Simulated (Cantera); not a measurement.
A Cantera script and its output.

```python
import numpy as np
import cantera as ct

gas = ct.Solution("gri30.yaml")
gas.TPX = 325, 1400000, {'C2H4': 1, 'O2': 3.8, 'N2': 14.3}
inlet = ct.Reservoir(gas, clone=True)
gas.equilibrate("HP")  # start burning
reactor = ct.IdealGasConstPressureReactor(gas, energy="on", clone=False)
exhaust = ct.Reservoir(gas, clone=True)
tau = [0.068, 0.029, 0.012, 0.0052, 0.0022, 0.00095, 0.0004, 0.00017, 7.3e-05, 3.1e-05, 1.3e-05][0]
for a, b in ((inlet, reactor), (reactor, exhaust)):
    ct.MassFlowController(a, b, mdot=lambda t: reactor.mass / tau)
net = ct.ReactorNet([reactor])
show = ['C2H4', 'O2', 'H2', 'CH4', 'CH2', 'NO']

rows = []
print(f"{'tau/s':>10s}{'T/K':>9s}" + "".join(f"{s:>11s}" for s in show))
for tau in [0.068, 0.029, 0.012, 0.0052, 0.0022, 0.00095, 0.0004, 0.00017, 7.3e-05, 3.1e-05, 1.3e-05]:
    net.initial_time = 0.0
    net.advance(30 * tau)
    before = gas.X
    net.advance(40 * tau)
    drift = np.max(np.abs(gas.X - before) / (gas.X + 1e-9))
    rows.append([gas.T, *gas[show].X, drift])
    print(f"{tau:10.3e}{gas.T:9.1f}" + "".join(f"{x:11.3e}" for x in gas[show].X))
```

It prints:

```
     tau/s      T/K       C2H4         O2         H2        CH4        CH2         NO
 6.800e-02   2187.5  4.728e-07  4.088e-02  1.516e-04  1.591e-08  5.475e-09  1.912e-03
 2.900e-02   2188.4  1.078e-06  4.129e-02  1.597e-04  3.594e-08  1.277e-08  1.162e-03
 1.200e-02   2187.9  2.488e-06  4.161e-02  1.778e-04  8.119e-08  3.054e-08  6.555e-04
 5.200e-03   2185.2  5.309e-06  4.189e-02  2.142e-04  1.667e-07  6.900e-08  3.831e-04
 2.200e-03   2179.0  1.095e-05  4.225e-02  2.894e-04  3.226e-07  1.565e-07  2.363e-04
 9.500e-04   2167.7  2.088e-05  4.280e-02  4.246e-04  5.726e-07  3.385e-07  1.617e-04
 4.000e-04   2148.1  3.880e-05  4.376e-02  6.604e-04  1.012e-06  7.248e-07  1.165e-04
 1.700e-04   2116.9  7.046e-05  4.536e-02  1.025e-03  1.884e-06  1.487e-06  8.467e-05
 7.300e-05   2069.4  1.297e-04  4.799e-02  1.540e-03  4.027e-06  2.932e-06  5.986e-05
 3.100e-05   1994.6  2.620e-04  5.258e-02  2.230e-03  1.118e-05  5.678e-06  3.852e-05
 1.300e-05   1846.6  7.714e-04  6.342e-02  3.224e-03  5.993e-05  1.085e-05  1.424e-05
```

Computed with Cantera and GRI-Mech 3.0 (53 species, 325 reactions). GRI-Mech 3.0 was tuned for natural gas; its chemistry of ethylene as a main component is partial and can be far from experiment. The pressure lies above the range GRI-Mech 3.0 was tuned for (to about 10 atm).
